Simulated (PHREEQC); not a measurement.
PHREEQC input (ion-association model, phreeqc.dat):

```
SOLUTION 1
  temp 85
  units mmol/kgw
  pH 3.84
  pe 9.5
  Na 23.8
  K 0.000286
  Ca 6.16
  Mg 12.4
  Cl 4.68
  S(6) 29.9
  Zn 0.0217
END
```

Output (species under 1e-10 mol/kgw left out):

```
Initial solution 1.

-----------------------------Solution composition------------------------------

	Elements           Molality       Moles

	Ca                6.160e-03   6.160e-03
	Cl                4.680e-03   4.680e-03
	K                 2.860e-07   2.860e-07
	Mg                1.240e-02   1.240e-02
	Na                2.380e-02   2.380e-02
	S(6)              2.990e-02   2.990e-02
	Zn                2.170e-05   2.170e-05

----------------------------Description of solution----------------------------

                                       pH  =   3.840
                                       pe  =   9.500
    Specific Conductance (µS/cm,  85°C)  = 10428
                        Density (g/cm³)  =   0.97230
                               Volume (L)  =   1.03274
                        Activity of water  =   0.999
                 Ionic strength (mol/kgw)  =   6.381e-02
                       Mass of water (kg)  =   1.000e+00
                 Total alkalinity (eq/kg)  =  -7.488e-04
                       Temperature (°C)  =  85.00
                  Electrical balance (eq)  =  -2.767e-03
 Percent error, 100*(Cat-|An|)/(Cat+|An|)  =  -3.53
                               Iterations  =   9
                                  Total H  = 1.110132e+02
                                  Total O  = 5.562582e+01

----------------------------Distribution of species----------------------------

                                               Log       Log       Log    mole V
   Species          Molality    Activity  Molality  Activity     Gamma  cm³/mol

   H+              1.748e-04   1.445e-04    -3.758    -3.840    -0.082      0.00
   OH-             2.866e-09   2.213e-09    -8.543    -8.655    -0.112     -4.47
   H2O             5.551e+01   9.989e-01     1.744    -0.000     0.000     18.60
Ca            6.160e-03
   Ca+2            3.666e-03   1.465e-03    -2.436    -2.834    -0.398    -18.09
   CaSO4           2.484e-03   2.521e-03    -2.605    -2.598     0.006      8.71
   CaHSO4+         9.936e-06   7.793e-06    -5.003    -5.108    -0.106     (0)
Cl            4.680e-03
   Cl-             4.680e-03   3.630e-03    -2.330    -2.440    -0.110     17.47
   ZnCl+           4.777e-07   3.719e-07    -6.321    -6.430    -0.109     17.48
   ZnCl2           1.703e-09   1.728e-09    -8.769    -8.762     0.006     38.90
K             2.860e-07
   K+              2.579e-07   1.996e-07    -6.588    -6.700    -0.111     10.25
   KSO4-           2.807e-08   2.230e-08    -7.552    -7.652    -0.100     34.10
Mg            1.240e-02
   MgSO4           8.639e-03   8.767e-03    -2.064    -2.057     0.006      7.06
   Mg+2            3.761e-03   1.553e-03    -2.425    -2.809    -0.384    -23.43
   MgOH+           4.398e-09   3.544e-09    -8.357    -8.451    -0.094     (0)
Na            2.380e-02
   Na+             2.277e-02   1.796e-02    -1.643    -1.746    -0.103      0.46
   NaSO4-          1.034e-03   8.220e-04    -2.985    -3.085    -0.100     10.70
S(6)          2.990e-02
   SO4-2           1.716e-02   6.653e-03    -1.766    -2.177    -0.411     16.02
   MgSO4           8.639e-03   8.767e-03    -2.064    -2.057     0.006      7.06
   CaSO4           2.484e-03   2.521e-03    -2.605    -2.598     0.006      8.71
   NaSO4-          1.034e-03   8.220e-04    -2.985    -3.085    -0.100     10.70
   HSO4-           5.641e-04   4.425e-04    -3.249    -3.354    -0.106     41.53
   CaHSO4+         9.936e-06   7.793e-06    -5.003    -5.108    -0.106     (0)
   ZnSO4           9.496e-06   9.637e-06    -5.022    -5.016     0.006     16.55
   Zn(SO4)2-2      9.375e-07   3.548e-07    -6.028    -6.450    -0.422     15.17
   KSO4-           2.807e-08   2.230e-08    -7.552    -7.652    -0.100     34.10
Zn            2.170e-05
   Zn+2            1.078e-05   4.207e-06    -4.967    -5.376    -0.409    -28.03
   ZnSO4           9.496e-06   9.637e-06    -5.022    -5.016     0.006     16.55
   Zn(SO4)2-2      9.375e-07   3.548e-07    -6.028    -6.450    -0.422     15.17
   ZnCl+           4.777e-07   3.719e-07    -6.321    -6.430    -0.109     17.48
   ZnOH+           1.796e-09   1.409e-09    -8.746    -8.851    -0.106     (0)
   ZnCl2           1.703e-09   1.728e-09    -8.769    -8.762     0.006     38.90

------------------------------Saturation indices-------------------------------

  Phase               SI** log IAP   log K(358 K,   1 atm)

  Gypsum           -0.25     -5.01   -4.77  CaSO4:2H2O
  H2(g)           -26.92    -30.05   -3.12  H2
  H2O(g)           -0.25     -0.00    0.25  H2O
  Halite           -5.80     -4.19    1.61  NaCl
  O2(g)           -13.06    -16.17   -3.11  O2
  Sylvite         -10.29     -9.14    1.15  KCl
  Zn(OH)2(e)       -9.20      2.30   11.50  Zn(OH)2

**For a gas, SI = log10(fugacity). Fugacity = pressure * phi / 1 atm.
  For ideal gases, phi = 1.
```

This is a speciation only: nothing precipitates in the calculation. At this temperature some constants are extrapolated from 25 °C, and those without enthalpy data are left unchanged. Rows of some solids may be left out of the saturation table. Solids whose constants lack an enthalpy keep their 25 °C log K in the table.
